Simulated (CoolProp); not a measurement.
A single-stage vapour-compression cycle with the fluid: evaporating at 213.15 K (dew point), condensing at 282.15 K (bubble point), superheat 10 K, subcooling 0 K, compressor efficiency 0.8, no pressure losses. The same conditions are run with several fluids, on thermodynamics alone (safety and materials aside).

Computed with CoolProp (reference Helmholtz-energy equation of state of each fluid (R125: Lemmon 2005; R134a: Tillner-Roth 1994; ethane: Bücker 2006; hydrogen chloride: Thol 2018; carbonyl sulfide: Lemmon 2006; R1123: Akasaka 2020)).

Task: Rank R125, R134a, ethane, hydrogen chloride, carbonyl sulfide, R1123 by cooling COP, highest first.

Result: carbonyl sulfide (1.83), R134a (1.82), R1123 (1.68), R125 (1.64), hydrogen chloride (1.60), ethane (1.49)

```tsv
fluid	pressure ratio	discharge temperature (K)	refrigerating effect (kJ/kg)	volumetric capacity (kJ/m³)
R125	16.2	313.4	95.8	345
R134a	25.2	336.2	156	138
ethane	7.79	344.2	254	1680
hydrogen chloride	9.32	464.3	297	2160
carbonyl sulfide	13.4	414.0	237	490
R1123	13.0	336.7	136	672
```
